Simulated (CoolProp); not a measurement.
A single-stage vapour-compression cycle with the fluid: evaporating at 214.15 K (dew point), condensing at 257.15 K (bubble point), superheat 2 K, subcooling 0 K, compressor efficiency 0.65, no pressure losses. The same conditions are run with several fluids, on thermodynamics alone (safety and materials aside).

Computed with CoolProp (reference Helmholtz-energy equation of state of each fluid (CHF3 (R23): Penoncello 2003; ethylene: Smukala 2000; nitrous oxide: Lemmon 2006; propylene: Lemmon 2013; R125: Lemmon 2005; dimethyl ether: Wu 2011)).

```csv
fluid,cooling COP,pressure ratio,discharge temperature (K),refrigerating effect (kJ/kg),volumetric capacity (kJ/m³)
CHF3 (R23),2.48,4.84,317.8,161,2230
ethylene,2.27,3.58,315.0,280,3940
nitrous oxide,2.50,4.50,344.1,260,3080
propylene,2.74,6.00,312.3,357,502
R125,2.63,6.80,286.5,122,482
dimethyl ether,2.78,8.47,326.4,410,183
```
